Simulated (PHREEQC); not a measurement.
PHREEQC input (ion-association model, phreeqc.dat):

```
SOLUTION 1
  temp 25
  units mol/kgw
  pH 7 charge
  F 0.022602
  Si 6.7e-05
  B 0.0028
  N(5) 0.053
END
```

Output (species under 1e-10 mol/kgw left out):

```
Initial solution 1.

-----------------------------Solution composition------------------------------

	Elements           Molality       Moles

	B                 2.800e-03   2.800e-03
	F                 2.260e-02   2.260e-02
	N(5)              5.300e-02   5.300e-02
	Si                6.700e-05   6.700e-05

----------------------------Description of solution----------------------------

                                       pH  =   1.323      Charge balance
                                       pe  =   4.000
    Specific Conductance (µS/cm,  25°C)  = 20214
                        Density (g/cm³)  =   0.99914
                               Volume (L)  =   1.00469
                        Activity of water  =   0.998
                 Ionic strength (mol/kgw)  =   5.607e-02
                       Mass of water (kg)  =   1.000e+00
                 Total alkalinity (eq/kg)  =  -7.560e-02
                       Temperature (°C)  =  25.00
                  Electrical balance (eq)  =   1.732e-16
 Percent error, 100*(Cat-|An|)/(Cat+|An|)  =   0.00
                               Iterations  =  10
                                  Total H  = 1.110804e+02
                                  Total O  = 5.566575e+01

----------------------------Distribution of species----------------------------

                                               Log       Log       Log    mole V
   Species          Molality    Activity  Molality  Activity     Gamma  cm³/mol

   H+              5.600e-02   4.755e-02    -1.252    -1.323    -0.071      0.00
   H2O             5.551e+01   9.979e-01     1.744    -0.001     0.000     18.07
B             2.800e-03
   BF4-            2.566e-03   2.090e-03    -2.591    -2.680    -0.089     (0)
   H3BO3           1.429e-04   1.447e-04    -3.845    -3.839     0.006     39.23
   BF3OH-          8.126e-05   6.619e-05    -4.090    -4.179    -0.089     (0)
   BF2(OH)2-       9.560e-06   7.787e-06    -5.020    -5.109    -0.089     (0)
   BF(OH)3-        1.151e-08   9.375e-09    -7.939    -8.028    -0.089     (0)
F             2.260e-02
   HF              1.145e-02   1.160e-02    -1.941    -1.935     0.006     12.50
   BF4-            2.566e-03   2.090e-03    -2.591    -2.680    -0.089     (0)
   F-              2.024e-04   1.627e-04    -3.694    -3.789    -0.095     -1.12
   BF3OH-          8.126e-05   6.619e-05    -4.090    -4.179    -0.089     (0)
   SiF6-2          6.680e-05   2.999e-05    -4.175    -4.523    -0.348     43.35
   BF2(OH)2-       9.560e-06   7.787e-06    -5.020    -5.109    -0.089     (0)
   HF2-            8.891e-06   7.242e-06    -5.051    -5.140    -0.089     22.25
   BF(OH)3-        1.151e-08   9.375e-09    -7.939    -8.028    -0.089     (0)
N(5)          5.300e-02
   NO3-            5.300e-02   4.230e-02    -1.276    -1.374    -0.098     29.69
Si            6.700e-05
   SiF6-2          6.680e-05   2.999e-05    -4.175    -4.523    -0.348     43.35
   H4SiO4          2.046e-07   2.073e-07    -6.689    -6.683     0.006     52.08

------------------------------Saturation indices-------------------------------

  Phase               SI** log IAP   log K(298 K,   1 atm)

  Chalcedony       -3.13     -6.68   -3.55  SiO2
  H2(g)           -10.69    -13.80   -3.10  H2
  H2O(g)           -1.50     -0.00    1.50  H2O
  O2(g)           -61.90    -64.79   -2.89  O2
  Quartz           -2.70     -6.68   -3.98  SiO2
  SiO2(a)          -3.97     -6.68   -2.71  SiO2

**For a gas, SI = log10(fugacity). Fugacity = pressure * phi / 1 atm.
  For ideal gases, phi = 1.
```

This is a speciation only: nothing precipitates in the calculation. Species that the database lacks are ignored. SiF6-2 is the database's only silicon fluoride. Real BF4- forms and hydrolyses slowly; the run takes it at equilibrium. Rows of some solids may be left out of the saturation table. The pe isn't typed and stays at its default of 4, so the indices of metals, sulfur and redox gases mean little. The printed conductance leaves out ions that have no diffusion coefficient in the database.
